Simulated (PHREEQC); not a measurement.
**Alkaline etch or developer with buffer: an equilibrium model**

Solution A (1.1 mmol/kgw NH3 and 0.034 mmol/kgw (CH3)4NCl) is mixed with solution B (0.065 mol KHCO3, 0.016 mol K2HPO4 and 0.055 mol NaCl per kg of water) at 25 °C; shares are by mass of water, 1 kg in all. O2 is buffered at 0.21 atm. No CO2 enters from the air. Solids allowed: Halite, Nahcolite, Natron. Others were left out.

Computed with PHREEQC (ion-association model, wateq4f.dat).

```json
[
 {"share of solution B": "0", "pH": "10.11", "HPO4-2 (mol/kgw)": "0", "KHPO4- (mol/kgw)": "0"},
 {"share of solution B": "0.1", "pH": "9.14", "HPO4-2 (mol/kgw)": "0.00156", "KHPO4- (mol/kgw)": "1.74e-5"},
 {"share of solution B": "0.2", "pH": "8.85", "HPO4-2 (mol/kgw)": "0.00306", "KHPO4- (mol/kgw)": "5.83e-5"},
 {"share of solution B": "0.3", "pH": "8.66", "HPO4-2 (mol/kgw)": "0.00453", "KHPO4- (mol/kgw)": "0.000116"},
 {"share of solution B": "0.4", "pH": "8.52", "HPO4-2 (mol/kgw)": "0.00595", "KHPO4- (mol/kgw)": "0.000186"},
 {"share of solution B": "0.5", "pH": "8.42", "HPO4-2 (mol/kgw)": "0.00735", "KHPO4- (mol/kgw)": "0.000268"},
 {"share of solution B": "0.6", "pH": "8.35", "HPO4-2 (mol/kgw)": "0.00873", "KHPO4- (mol/kgw)": "0.000359"},
 {"share of solution B": "0.7", "pH": "8.29", "HPO4-2 (mol/kgw)": "0.0101", "KHPO4- (mol/kgw)": "0.000460"},
 {"share of solution B": "0.8", "pH": "8.24", "HPO4-2 (mol/kgw)": "0.0114", "KHPO4- (mol/kgw)": "0.000568"},
 {"share of solution B": "0.9", "pH": "8.21", "HPO4-2 (mol/kgw)": "0.0128", "KHPO4- (mol/kgw)": "0.000684"},
 {"share of solution B": "1", "pH": "8.17", "HPO4-2 (mol/kgw)": "0.0141", "KHPO4- (mol/kgw)": "0.000807"}
]
```

Complexes and solids missing from the database can't appear. (CH3)4N+ isn't in the database: it is added as a free cation with an ion size of 4 Å. H3PO4, which wateq4f.dat lacks, is added to it with the constant of phreeqc.dat.
